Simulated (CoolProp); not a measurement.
The fluid at 293.15 K and 0.281 MPa expands adiabatically to 0.0503 MPa with isentropic efficiency 1. The same conditions are run with several fluids, on thermodynamics alone (safety and materials aside).

Model: reference Helmholtz-energy equation of state of each fluid (R1234yf: Lemmon 2022; chloromethane (R40): Thol 2014; R410A: Lemmon 2003; C3F8 (R218): Lemmon 2006; hydrogen sulfide: Lemmon 2006), in CoolProp. Blends and air are pseudo-pure fits.

```csv
fluid,work (kJ/kg),final temperature (K),final phase,final density (kg/m³)
R1234yf,[?],249.8,gas,2.82
chloromethane (R40),[?],234.2,"two-phase, vapour fraction 0.934",1.43
R410A,49.3,223.5,gas,2.01
C3F8 (R218),20.4,263.0,gas,4.40
hydrogen sulfide,98.4,200.0,"two-phase, vapour fraction 0.984",[?]
```

Question: What belongs in the gaps?

Answer: 
- R1234yf, work (kJ/kg): 32.6
- chloromethane (R40), work (kJ/kg): 68.2
- hydrogen sulfide, final density (kg/m³): 1.06
